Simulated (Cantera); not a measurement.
A perfectly stirred reactor is fed with C2H4 : O2 : N2 = 1 : 3.06 : 11.5 (molar parts), equivalence ratio 0.98, at 7500 Torr; it is adiabatic with a 500 K inlet, and is followed from long to short residence time, starting on the burning branch (τ in s: 0.14, 0.057, 0.023, 0.0091, 0.0036, 0.0014, 0.00058, 0.00023, 9.2e-05, 3.7e-05, 1.5e-05).

Detailed kinetics in Cantera: GRI-Mech 3.0 (53 species, 325 reactions). GRI-Mech 3.0 was tuned for natural gas; its chemistry of ethylene as a main component is partial and can be far from experiment.

**Question.** Predict: blow-out, bracketed by the residence times tried; x(C2H4) at τ = 0.140 s; x(O2) at τ = 0.140 s; x(CH2) at τ = 0.140 s; x(HO2) at τ = 0.140 s; x(C2H) at τ = 0.140 s; x(C2H4) at τ = 1.40 ms; x(O2) at τ = 1.40 ms; x(CH2) at τ = 1.40 ms; x(HO2) at τ = 1.40 ms; x(C2H) at τ = 1.40 ms.

**Answer.** 
```json
{
 "blow_out_bracketed_by_the_residence_times_tried": "burning at 15.0 µs, the shortest tried",
 "x(C2H4) at τ = 0.140 s": "8.24e-8",
 "x(O2) at τ = 0.140 s": "0.00934",
 "x(CH2) at τ = 0.140 s": "6.95e-9",
 "x(HO2) at τ = 0.140 s": "2.91e-6",
 "x(C2H) at τ = 0.140 s": "1.93e-9",
 "x(C2H4) at τ = 1.40 ms": "6.91e-6",
 "x(O2) at τ = 1.40 ms": "0.0122",
 "x(CH2) at τ = 1.40 ms": "6.08e-7",
 "x(HO2) at τ = 1.40 ms": "4.09e-6",
 "x(C2H) at τ = 1.40 ms": "1.50e-7"
}
```
